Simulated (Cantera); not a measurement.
Charge: 1 mol CHF₃, 0.24 mol Si, 0.25 mol H₂, equilibrated at 2250 K and 1330 Pa.

Method: chemical equilibrium by Gibbs-energy minimisation in Cantera with the NASA 1993 tables (ideal gas, pure condensed phases). Candidate condensed phases: C, C₆H₆, C₇H₈, C₈H₁₈, Si, SiC; 113 gas species. The tables' values for SiF₃ are old estimates; treat these amounts as uncertain. Gases not in the tables: C₂F₆ and larger saturated fluorocarbons. Rates play no part.

Base state: HF 0.726, SiF₄ 0.116, F 0.0788, CF₂ 0.0653, CF₄ 0.0117, CF₃ 0.00136, CF 0.00109, SiF₃ 0.000197 (mole fractions); condensed: C(graphite).

Q: What changes in the equilibrium state with this change: CHF₃ replaced by CF₄?

A: 
| species | before | after |
|---|---|---|
| HF | 0.726 | 0.274 |
| CF₂ | 0.0653 | 0.252 |
| CF₄ | 0.0117 | 0.175 |
| CF₃ | 0.00136 | 0.0103 |
| F | 0.0788 | 0.155 |
| SiF₄ | 0.116 | 0.131 |
| H | 3.86e-5 | 7.42e-6 |
| CF | 0.00109 | 0.00214 |
| C(graphite), mol | 0.836 | 0.198 |

Q: What changes in the equilibrium state with this change: Si from 0.24 to 0.025 mol?

A: 
| species | before | after |
|---|---|---|
| HF | 0.726 | 0.673 |
| CF₂ | 0.0653 | 0.141 |
| F | 0.0788 | 0.116 |
| SiF₄ | 0.116 | 0.0112 |
| CF₄ | 0.0117 | 0.0542 |
| SiF₃ | 0.000197 | 1.30e-5 |
| CF₃ | 0.00136 | 0.00429 |
| C(graphite), mol | 0.836 | 0.553 |

Q: What changes in the equilibrium state with this change: CHF₃ replaced by C₂F₆?

A: 
```json
[
 {"species": "CF₂", "before": "0.0653", "after": "0.294"},
 {"species": "CF₄", "before": "0.0117", "after": "0.238"},
 {"species": "HF", "before": "0.726", "after": "0.193"},
 {"species": "CF₃", "before": "0.00136", "after": "0.0130"},
 {"species": "F", "before": "0.0788", "after": "0.167"},
 {"species": "SiF₄", "before": "0.116", "after": "0.0924"},
 {"species": "H", "before": "3.86e-5", "after": "4.83e-6"},
 {"species": "SiF₃", "before": "0.000197", "after": "7.40e-5"},
 {"species": "CF", "before": "0.00109", "after": "0.00231"},
 {"species": "C(graphite), mol", "before": "0.836", "after": "0.578"}
]
```
The feed counts by its element totals alone.
